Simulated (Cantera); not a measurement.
Feed: 1 mol SiO2, a varied amount of CO, held at 0.00133 bar.

Method: chemical equilibrium by Gibbs-energy minimisation in Cantera with the NASA 1993 tables (ideal gas, pure condensed phases). Candidate condensed phases: C, Si, SiC, SiO2; 20 gas species. The tables hold silica as quartz up to 1696 K and as liquid above; real silica turns to tridymite and cristobalite and melts near 1996 K. Kinetics and transport are ignored.

Q: What condenses at these points (T in K, n(CO) in mol): (1748, 0.96); (2048, 3.1); (2498, 3.1); (2348, 6.4); (2498, 6.4)?

A: 
| T (K) | n(CO) in mol | condensed phases | Si condensed (%) |
|---|---|---|---|
| 1748 | 0.96 | SiO2 | 98.8 |
| 2048 | 3.1 | SiO2 | 52.7 |
| 2498 | 3.1 | gas only | 0.0 |
| 2348 | 6.4 | gas only | 0.0 |
| 2498 | 6.4 | gas only | 0.0 |
